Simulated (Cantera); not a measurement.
Gas-phase reforming

A perfectly stirred reactor is fed with CH4 : CO2 = 1 : 0.93 (molar parts), at 270000 Pa; it is held at 1898 K, and followed from long to short residence time.

Detailed kinetics in Cantera: GRI-Mech 3.0 (53 species, 325 reactions).

```tsv
τ (s)	x CH4	x CO2	x CH3	x H2O2	x CH2O	x H2
1.9	0.00645	0.00520	8.88e-5	<1e-12	3.03e-7	0.480
0.49	0.0108	0.0112	0.000153	<1e-12	4.35e-7	0.453
0.12	0.0189	0.0229	0.000281	2.92e-12	1.02e-6	0.406
0.031	0.0323	0.0437	0.000510	8.44e-12	3.13e-6	0.344
0.0077	0.0579	0.0868	0.000952	1.64e-11	9.83e-6	0.280
0.0019	0.115	0.181	0.00178	1.38e-11	2.42e-5	0.245
0.00048	0.224	0.318	0.00309	4.27e-12	4.61e-5	0.216
0.00012	0.357	0.421	0.00468	<1e-12	7.66e-5	0.131
```
x: mole fraction; the columns are a selection and need not sum to one.
